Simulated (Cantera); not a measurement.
Cantera with NASA thermochemical tables; ideal gases at 1 bar, condensed phases pure. Values are per mole of reaction as written; species without (g) are pure solids or liquids, kept so even where they would boil at 1 bar.

2 CrO₃(g) → O₃(g) + Cr₂O₃

| T (K) | ΔH° (kJ) | ΔS° (J/K) | ΔG° (kJ) | log10 K |
|---|---|---|---|---|
| 925 | -390.3 | -180.7 | -223.1 | 12.60 |
| 1000 | ___ | ___ | ___ | ___ |
| 1075 | -386.5 | -176.9 | -196.3 | 9.54 |
| 1150 | ___ | ___ | ___ | ___ |
| 1225 | -382.7 | -173.6 | -170.0 | 7.25 |

Question: Fill in the missing entries.

Answer: 
- 1000, ΔH° (kJ): -388.4
- 1000, ΔS° (J/K): -178.7
- 1000, ΔG° (kJ): -209.7
- 1000, log10 K: 10.95
- 1150, ΔH° (kJ): -384.6
- 1150, ΔS° (J/K): -175.2
- 1150, ΔG° (kJ): -183.1
- 1150, log10 K: 8.32
